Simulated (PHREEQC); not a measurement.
PHREEQC input (ion-association model, phreeqc.dat):

```
SOLUTION 1
  temp 25
  units mmol/kgw
  pH 7 charge
  N(-3) 1.8
  Si 0.012
END
```

Output (species under 1e-10 mol/kgw left out):

```
Initial solution 1.

-----------------------------Solution composition------------------------------

	Elements           Molality       Moles

	N(-3)             1.800e-03   1.800e-03
	Si                1.200e-05   1.200e-05

----------------------------Description of solution----------------------------

                                       pH  =  10.214      Charge balance
                                       pe  =   4.000
    Specific Conductance (µS/cm,  25°C)  = 45
                        Density (g/cm³)  =   0.99704
                               Volume (L)  =   1.00301
                        Activity of water  =   1.000
                 Ionic strength (mol/kgw)  =   1.768e-04
                       Mass of water (kg)  =   1.000e+00
                 Total alkalinity (eq/kg)  =   1.800e-03
                       Temperature (°C)  =  25.00
                  Electrical balance (eq)  =  -2.128e-17
 Percent error, 100*(Cat-|An|)/(Cat+|An|)  =  -0.00
                               Iterations  =   7
                                  Total H  = 1.110182e+02
                                  Total O  = 5.550643e+01

----------------------------Distribution of species----------------------------

                                               Log       Log       Log    mole V
   Species          Molality    Activity  Molality  Activity     Gamma  cm³/mol

   OH-             1.682e-04   1.657e-04    -3.774    -3.781    -0.007     -4.13
   H2O             5.551e+01   1.000e+00     1.744    -0.000     0.000     18.07
N(-3)         1.800e-03
   NH3             1.623e-03   1.623e-03    -2.790    -2.790     0.000     24.42
   NH4+            1.768e-04   1.740e-04    -3.753    -3.759    -0.007     17.95
Si            1.200e-05
   H3SiO4-         8.515e-06   8.386e-06    -5.070    -5.076    -0.007     27.96
   H4SiO4          3.475e-06   3.475e-06    -5.459    -5.459     0.000     52.08
   H2SiO4-2        9.923e-09   9.336e-09    -8.003    -8.030    -0.026     (0)

------------------------------Saturation indices-------------------------------

  Phase               SI** log IAP   log K(298 K,   1 atm)

  Chalcedony       -1.91     -5.46   -3.55  SiO2
  H2(g)           -28.48    -31.58   -3.10  H2
  H2O(g)           -1.50     -0.00    1.50  H2O
  NH3(g)           -4.59     -2.79    1.80  NH3
  O2(g)           -26.33    -29.22   -2.89  O2
  Quartz           -1.48     -5.46   -3.98  SiO2
  SiO2(a)          -2.75     -5.46   -2.71  SiO2

**For a gas, SI = log10(fugacity). Fugacity = pressure * phi / 1 atm.
  For ideal gases, phi = 1.
```

No solid was allowed to form. Complexes and solids missing from the database can't appear. Rows of some solids may be left out of the saturation table. The pe isn't typed and stays at its default of 4, so the indices of metals, sulfur and redox gases mean little. The printed conductance leaves out ions that have no diffusion coefficient in the database.
